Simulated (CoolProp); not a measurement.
The fluid at 229.5 K and 0.0315 MPa flows at 6.3 m/s in a round tube of 4.6 mm bore and 15 µm roughness, fully developed (64/Re and Nu = 3.66 if laminar; Colebrook and Gnielinski if turbulent). The same conditions are run with several fluids, on thermodynamics alone (safety and materials aside).

Values from CoolProp's reference Helmholtz-energy equation of state of each fluid (R1234yf: Lemmon 2022; sulfur hexafluoride: Guder 2009; R125: Lemmon 2005; R404A: Lemmon 2003). Blends and air are pseudo-pure fits.

| fluid | Reynolds number | Darcy friction factor | pressure drop (Pa/m) | heat-transfer coefficient (W/(m² K)) | mass flow (kg/h) |
|---|---|---|---|---|---|
| R1234yf | ? | 0.0394 | 326 | 40.5 | 0.722 |
| sulfur hexafluoride | 5840 | 0.0395 | 414 | 38.3 | 0.916 |
| R125 | 5830 | 0.0395 | 342 | ? | ? |
| R404A | 4950 | ? | 289 | 34.5 | 0.616 |

### Question
What belongs in the gaps?

### Answer

- R1234yf, Reynolds number: 5860
- R125, heat-transfer coefficient (W/(m² K)): 41.7
- R125, mass flow (kg/h): 0.756
- R404A, Darcy friction factor: 0.0410

Transport values come from each fluid's own correlations; those of R1234yf are estimates that may be off by 10 % or more.
